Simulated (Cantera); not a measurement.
A perfectly stirred reactor is fed with 3.93 % C₂H₄, 20.2 % O₂, 75.9 % N₂, equivalence ratio 0.58, at 0.690 bar; it is adiabatic with a 500 K inlet, and is followed from long to short residence time, starting on the burning branch (τ in s: 0.042, 0.018, 0.008, 0.0035, 0.0015, 0.00068, 0.0003, 0.00013, 5.7e-05, 2.5e-05, 1.1e-05).

Computed with Cantera and GRI-Mech 3.0 (53 species, 325 reactions). GRI-Mech 3.0 was tuned for natural gas; its chemistry of ethylene as a main component is partial and can be far from experiment.

### Question
Predict: blow-out, bracketed by the residence times tried; x(C₂H₄) at τ = 42.0 ms; x(O₂) at τ = 42.0 ms; x(HCO) at τ = 42.0 ms; x(H₂O₂) at τ = 42.0 ms; x(HO₂) at τ = 42.0 ms; x(C₂H₄) at τ = 0.680 ms; x(O₂) at τ = 0.680 ms; x(HCO) at τ = 0.680 ms; x(H₂O₂) at τ = 0.680 ms; x(HO₂) at τ = 0.680 ms.

### Answer
blow-out, bracketed by the residence times tried: burning at 0.130 ms, out at 57.0 µs
x(C₂H₄) at τ = 42.0 ms: 5.90e-6
x(O₂) at τ = 42.0 ms: 0.0836
x(HCO) at τ = 42.0 ms: 4.76e-8
x(H₂O₂) at τ = 42.0 ms: 6.56e-8
x(HO₂) at τ = 42.0 ms: 2.05e-6
x(C₂H₄) at τ = 0.680 ms: 8.38e-5
x(O₂) at τ = 0.680 ms: 0.0877
x(HCO) at τ = 0.680 ms: 3.75e-6
x(H₂O₂) at τ = 0.680 ms: 3.55e-7
x(HO₂) at τ = 0.680 ms: 1.67e-5
